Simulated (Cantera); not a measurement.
Input (Python, Cantera):

```python
import numpy as np
import cantera as ct

gas = ct.Solution("gri30.yaml")
gas.TPX = 475, 890000, {'C2H6': 1, 'O2': 6.86, 'N2': 25.8}
inlet = ct.Reservoir(gas, clone=True)
gas.equilibrate("HP")  # start burning
reactor = ct.IdealGasConstPressureReactor(gas, energy="on", clone=False)
exhaust = ct.Reservoir(gas, clone=True)
tau = [0.32, 0.14, 0.06, 0.026, 0.011, 0.0049, 0.0021, 0.00092, 0.0004, 0.00017, 7.4e-05, 3.2e-05][0]
for a, b in ((inlet, reactor), (reactor, exhaust)):
    ct.MassFlowController(a, b, mdot=lambda t: reactor.mass / tau)
net = ct.ReactorNet([reactor])
show = ['C2H6', 'O2', 'CH2CO', 'HCN', 'H2O2']

rows = []
print(f"{'tau/s':>10s}{'T/K':>9s}" + "".join(f"{s:>11s}" for s in show))
for tau in [0.32, 0.14, 0.06, 0.026, 0.011, 0.0049, 0.0021, 0.00092, 0.0004, 0.00017, 7.4e-05, 3.2e-05]:
    net.initial_time = 0.0
    net.advance(30 * tau)
    before = gas.X
    net.advance(40 * tau)
    drift = np.max(np.abs(gas.X - before) / (gas.X + 1e-9))
    rows.append([gas.T, *gas[show].X, drift])
    print(f"{tau:10.3e}{gas.T:9.1f}" + "".join(f"{x:11.3e}" for x in gas[show].X))
```

Output:

```
     tau/s      T/K       C2H6         O2      CH2CO        HCN       H2O2
 3.200e-01   1665.0  3.991e-07  9.835e-02  8.350e-07  5.234e-10  6.449e-08
 1.400e-01   1664.5  7.782e-07  9.837e-02  1.649e-06  7.075e-10  8.579e-08
 6.000e-02   1663.5  1.489e-06  9.840e-02  3.183e-06  1.063e-09  1.216e-07
 2.600e-02   1661.8  2.763e-06  9.847e-02  5.914e-06  1.683e-09  1.762e-07
 1.100e-02   1658.9  5.162e-06  9.861e-02  1.093e-05  2.707e-09  2.603e-07
 4.900e-03   1654.2  9.298e-06  9.885e-02  1.916e-05  3.997e-09  3.754e-07
 2.100e-03   1645.1  1.756e-05  9.935e-02  3.427e-05  5.380e-09  5.517e-07
 9.200e-04   1627.9  3.466e-05  1.004e-01  6.182e-05  6.345e-09  8.250e-07
 4.000e-04   1580.0  9.252e-05  1.035e-01  1.411e-04  6.267e-09  1.652e-06
 1.700e-04    475.0  2.971e-02  2.038e-01 -4.935e-18 -4.139e-23 -1.875e-18
 7.400e-05    475.0  2.971e-02  2.038e-01 -7.691e-21 -6.450e-26 -2.922e-21
 3.200e-05    475.0  2.971e-02  2.038e-01 -4.858e-22 -4.075e-27 -1.846e-22
```

Model: GRI-Mech 3.0 (53 species, 325 reactions), integrated in Cantera.
